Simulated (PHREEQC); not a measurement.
Solution (20 °C): 6.6 mmol/kgw KOH, 0.25 mmol/kgw H4SiO4 and 12 mmol/kgw H3BO3. Closed to the air; pH follows from the charge balance.

All values are PHREEQC results (ion-association model, phreeqc.dat), not measurements.

Task: Give the saturation index SI = log(IAP/K) of Quartz (SiO2), SiO2(a) (SiO2), Chalcedony (SiO2), before anything precipitates. Which could form?

Result: Quartz +0.35; SiO2(a) -0.95; Chalcedony -0.10. Supersaturated: Quartz. (pH 9.32.)

A positive SI says that a solid can form, not how fast.
